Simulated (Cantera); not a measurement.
A perfectly stirred reactor is fed with 5.71 % CH4, 0.371 % H2, 19.7 % O2, 74.3 % N2, at 0.620 bar; it is adiabatic with a 450 K inlet, and is followed from long to short residence time, starting on the burning branch (τ in s: 0.28, 0.11, 0.04, 0.015, 0.0056, 0.0021, 0.00079, 0.0003, 0.00011, 4.2e-05, 1.6e-05, 5.9e-06).

Detailed kinetics in Cantera: GRI-Mech 3.0 (53 species, 325 reactions).

Q: Predict: blow-out, bracketed by the residence times tried; x(CH4) at τ = 0.280 s; x(H2) at τ = 0.280 s; x(O2) at τ = 0.280 s; x(H2O2) at τ = 0.280 s; x(CH2O) at τ = 0.280 s; x(CH4) at τ = 0.790 ms; x(H2) at τ = 0.790 ms; x(O2) at τ = 0.790 ms; x(H2O2) at τ = 0.790 ms; x(CH2O) at τ = 0.790 ms.

A: blow-out, bracketed by the residence times tried: burning at 0.300 ms, out at 0.110 ms
x(CH4) at τ = 0.280 s: 6.41e-6
x(H2) at τ = 0.280 s: 9.68e-5
x(O2) at τ = 0.280 s: 0.0803
x(H2O2) at τ = 0.280 s: 4.85e-8
x(CH2O) at τ = 0.280 s: 6.60e-7
x(CH4) at τ = 0.790 ms: 0.000365
x(H2) at τ = 0.790 ms: 0.00271
x(O2) at τ = 0.790 ms: 0.0847
x(H2O2) at τ = 0.790 ms: 5.59e-7
x(CH2O) at τ = 0.790 ms: 3.88e-5
